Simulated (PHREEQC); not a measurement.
PHREEQC input (ion-association model, phreeqc.dat):

```
SOLUTION 1
  temp 25
  units mg/L
  pH 3.82
  pe 10.6
  Na 890
  K 16.7
  Ca 203
  Mg 138
  Cl 120
  S(6) 2430 as SO4
  Cu(2) 3.15
  Pb 1.46
  Mn(2) 2.47
END
```

Output (species under 1e-08 mol/kgw left out):

```
Initial solution 1.

-----------------------------Solution composition------------------------------

	Elements           Molality       Moles

	Ca                5.084e-03   5.084e-03
	Cl                3.398e-03   3.398e-03
	Cu(2)             4.976e-05   4.976e-05
	K                 4.287e-04   4.287e-04
	Mg                5.698e-03   5.698e-03
	Mn(2)             4.513e-05   4.513e-05
	Na                3.886e-02   3.886e-02
	Pb                7.074e-06   7.074e-06
	S(6)              2.539e-02   2.539e-02

----------------------------Description of solution----------------------------

                                       pH  =   3.820
                                       pe  =  10.600
    Specific Conductance (µS/cm,  25°C)  = 4690
                        Density (g/cm³)  =   1.00060
                               Volume (L)  =   1.00322
                        Activity of water  =   0.999
                 Ionic strength (mol/kgw)  =   7.282e-02
                       Mass of water (kg)  =   1.000e+00
                 Total alkalinity (eq/kg)  =  -3.292e-04
                       Temperature (°C)  =  25.00
                  Electrical balance (eq)  =   7.205e-03
 Percent error, 100*(Cat-|An|)/(Cat+|An|)  =   7.64
                               Iterations  =   6
                                  Total H  = 1.110128e+02
                                  Total O  = 5.560779e+01

----------------------------Distribution of species----------------------------

                                               Log       Log       Log    mole V
   Species          Molality    Activity  Molality  Activity     Gamma  cm³/mol

   H+              1.805e-04   1.514e-04    -3.743    -3.820    -0.077      0.00
   H2O             5.551e+01   9.988e-01     1.744    -0.001     0.000     18.07
Ca            5.084e-03
   Ca+2            3.189e-03   1.362e-03    -2.496    -2.866    -0.369    -17.52
   CaSO4           1.893e-03   1.925e-03    -2.723    -2.716     0.007      7.50
   CaHSO4+         2.396e-06   1.915e-06    -5.621    -5.718    -0.097     (0)
Cl            3.398e-03
   Cl-             3.397e-03   2.681e-03    -2.469    -2.572    -0.103     18.30
   MnCl+           1.663e-07   1.335e-07    -6.779    -6.874    -0.095     -2.94
   PbCl+           1.270e-07   1.015e-07    -6.896    -6.993    -0.097      8.09
   CuCl+           1.165e-07   9.223e-08    -6.934    -7.035    -0.102      0.89
Cu(2)         4.976e-05
   Cu+2            2.924e-05   1.278e-05    -4.534    -4.893    -0.359    -26.03
   CuSO4           2.040e-05   2.074e-05    -4.690    -4.683     0.007     13.09
   CuCl+           1.165e-07   9.223e-08    -6.934    -7.035    -0.102      0.89
K             4.287e-04
   K+              4.066e-04   3.200e-04    -3.391    -3.495    -0.104      9.20
   KSO4-           2.214e-05   1.787e-05    -4.655    -4.748    -0.093     34.33
Mg            5.698e-03
   Mg+2            3.151e-03   1.390e-03    -2.501    -2.857    -0.356    -21.22
   MgSO4           2.546e-03   2.589e-03    -2.594    -2.587     0.007      5.84
Mn(2)         4.513e-05
   Mn+2            2.797e-05   1.223e-05    -4.553    -4.913    -0.359    -18.43
   MnSO4           1.699e-05   1.728e-05    -4.770    -4.762     0.007     22.54
   MnCl+           1.663e-07   1.335e-07    -6.779    -6.874    -0.095     -2.94
Na            3.886e-02
   Na+             3.738e-02   3.003e-02    -1.427    -1.522    -0.095     -1.15
   NaSO4-          1.482e-03   1.196e-03    -2.829    -2.922    -0.093     15.88
Pb            7.074e-06
   PbSO4           4.182e-06   4.252e-06    -5.379    -5.371     0.007     (0)
   Pb+2            2.330e-06   9.515e-07    -5.633    -6.022    -0.389    -14.93
   Pb(SO4)2-2      4.343e-07   1.774e-07    -6.362    -6.751    -0.389     (0)
   PbCl+           1.270e-07   1.015e-07    -6.896    -6.993    -0.097      8.09
S(6)          2.539e-02
   SO4-2           1.926e-02   7.947e-03    -1.715    -2.100    -0.384     15.41
   MgSO4           2.546e-03   2.589e-03    -2.594    -2.587     0.007      5.84
   CaSO4           1.893e-03   1.925e-03    -2.723    -2.716     0.007      7.50
   NaSO4-          1.482e-03   1.196e-03    -2.829    -2.922    -0.093     15.88
   HSO4-           1.463e-04   1.170e-04    -3.835    -3.932    -0.097     40.50
   KSO4-           2.214e-05   1.787e-05    -4.655    -4.748    -0.093     34.33
   CuSO4           2.040e-05   2.074e-05    -4.690    -4.683     0.007     13.09
   MnSO4           1.699e-05   1.728e-05    -4.770    -4.762     0.007     22.54
   PbSO4           4.182e-06   4.252e-06    -5.379    -5.371     0.007     (0)
   CaHSO4+         2.396e-06   1.915e-06    -5.621    -5.718    -0.097     (0)
   Pb(SO4)2-2      4.343e-07   1.774e-07    -6.362    -6.751    -0.389     (0)

------------------------------Saturation indices-------------------------------

  Phase               SI** log IAP   log K(298 K,   1 atm)

  Anglesite        -0.33     -8.12   -7.79  PbSO4
  Gypsum           -0.39     -4.97   -4.58  CaSO4:2H2O
  H2(g)           -28.89    -31.99   -3.10  H2
  H2O(g)           -1.50     -0.00    1.50  H2O
  Halite           -5.66     -4.09    1.57  NaCl
  Hausmannite     -24.01     37.02   61.03  Mn3O4
  Manganite        -8.19     17.15   25.34  MnOOH
  O2(g)           -25.51    -28.40   -2.89  O2
  Pb(OH)2          -6.53      1.62    8.15  Pb(OH)2
  Pyrochroite     -12.47      2.73   15.20  Mn(OH)2
  Pyrolusite       -9.81     31.57   41.38  MnO2:H2O
  Sylvite          -6.97     -6.07    0.90  KCl

**For a gas, SI = log10(fugacity). Fugacity = pressure * phi / 1 atm.
  For ideal gases, phi = 1.
```

This is a speciation only: nothing precipitates in the calculation. Rows of some solids may be left out of the saturation table.
